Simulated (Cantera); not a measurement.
Cantera with NASA thermochemical tables; ideal gases at 1 bar, condensed phases pure. Values are per mole of reaction as written; species without (g) are pure solids or liquids, kept so even where they would boil at 1 bar. VO: taken at fixed stoichiometry.

V2O4 + N2(g) ⇌ 2 VO + 2 NO(g)

| T (K) | ΔH° (kJ) | ΔS° (J/K) | ΔG° (kJ) | log10 K | condensed phases |
|---|---|---|---|---|---|
| 300 | 746.2 | 204.5 | 684.8 | -119.23 | V2O4(s), VO(s) |
| 1325 | 731.9 | 170.4 | 506.2 | -19.95 | V2O4(s), VO(s) |
| 1525 | ___ | ___ | ___ | ___ | V2O4(s), VO(s) |
| 1725 | 732.8 | 170.9 | 438.0 | -13.26 | V2O4(s), VO(s) |
| 1925 | 618.2 | 107.9 | 410.5 | -11.14 | V2O4(l), VO(s) |
| 2125 | 720.5 | 157.5 | 385.9 | -9.49 | V2O4(l), VO(l) |
| 2325 | 710.5 | 152.9 | 354.9 | -7.97 | V2O4(l), VO(l) |
| 2525 | 700.4 | 148.8 | 324.7 | -6.72 | V2O4(l), VO(l) |
| 2725 | ___ | ___ | ___ | ___ | V2O4(l), VO(l) |
| 2925 | 680.5 | 141.5 | 266.7 | -4.76 | V2O4(l), VO(l) |

Problem. Fill in the missing entries.

Solution. 
- 1525, ΔH° (kJ): 732.1
- 1525, ΔS° (J/K): 170.5
- 1525, ΔG° (kJ): 472.1
- 1525, log10 K: -16.17
- 2725, ΔH° (kJ): 690.5
- 2725, ΔS° (J/K): 145.0
- 2725, ΔG° (kJ): 295.3
- 2725, log10 K: -5.66
